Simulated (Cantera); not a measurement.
Cantera with NASA thermochemical tables; ideal gases at 1 bar, condensed phases pure. Values are per mole of reaction as written; species without (g) are pure solids or liquids, kept so even where they would boil at 1 bar.

N(g) + 4 HCl(g) + 3 Li ⇌ 3 LiCl + NH₄Cl, with ΔH° = -1642.7 kJ and ΔS° = -715.2 J/K at 300 K.

Problem. How far is the shortcut ΔG° ≈ ΔH°(300 K) − T·ΔS°(300 K) from the full temperature-dependent value at 473, 498, 523, 548, 573, 598, 623, 648, 673, 698, 723 K?

Solution. 
```json
[
 {"T (K)": "473", "shortcut (kJ)": "-1304.4", "full (kJ)": "-1305.3", "difference (kJ)": "0.9", "difference in log10 K": "-0.10", "condensed phases": "Li(l), LiCl(s), NH₄Cl(s)"},
 {"T (K)": "498", "shortcut (kJ)": "-1286.5", "full (kJ)": "-1287.5", "difference (kJ)": "1.0", "difference in log10 K": "-0.11", "condensed phases": "Li(l), LiCl(s), NH₄Cl(s)"},
 {"T (K)": "523", "shortcut (kJ)": "-1268.6", "full (kJ)": "-1269.8", "difference (kJ)": "1.1", "difference in log10 K": "-0.11", "condensed phases": "Li(l), LiCl(s), NH₄Cl(s)"},
 {"T (K)": "548", "shortcut (kJ)": "-1250.8", "full (kJ)": "-1252.0", "difference (kJ)": "1.3", "difference in log10 K": "-0.12", "condensed phases": "Li(l), LiCl(s), NH₄Cl(s)"},
 {"T (K)": "573", "shortcut (kJ)": "-1232.9", "full (kJ)": "-1234.3", "difference (kJ)": "1.4", "difference in log10 K": "-0.13", "condensed phases": "Li(l), LiCl(s), NH₄Cl(s)"},
 {"T (K)": "598", "shortcut (kJ)": "-1215.0", "full (kJ)": "-1216.6", "difference (kJ)": "1.6", "difference in log10 K": "-0.14", "condensed phases": "Li(l), LiCl(s), NH₄Cl(s)"},
 {"T (K)": "623", "shortcut (kJ)": "-1197.1", "full (kJ)": "-1199.0", "difference (kJ)": "1.9", "difference in log10 K": "-0.16", "condensed phases": "Li(l), LiCl(s), NH₄Cl(s)"},
 {"T (K)": "648", "shortcut (kJ)": "-1179.2", "full (kJ)": "-1181.4", "difference (kJ)": "2.2", "difference in log10 K": "-0.18", "condensed phases": "Li(l), LiCl(s), NH₄Cl(s)"},
 {"T (K)": "673", "shortcut (kJ)": "-1161.4", "full (kJ)": "-1163.9", "difference (kJ)": "2.5", "difference in log10 K": "-0.20", "condensed phases": "Li(l), LiCl(s), NH₄Cl(s)"},
 {"T (K)": "698", "shortcut (kJ)": "-1143.5", "full (kJ)": "-1146.4", "difference (kJ)": "2.9", "difference in log10 K": "-0.22", "condensed phases": "Li(l), LiCl(s), NH₄Cl(s)"},
 {"T (K)": "723", "shortcut (kJ)": "-1125.6", "full (kJ)": "-1129.0", "difference (kJ)": "3.4", "difference in log10 K": "-0.24", "condensed phases": "Li(l), LiCl(s), NH₄Cl(s)"}
]
```
The shortcut ignores heat capacities and the phase changes listed.
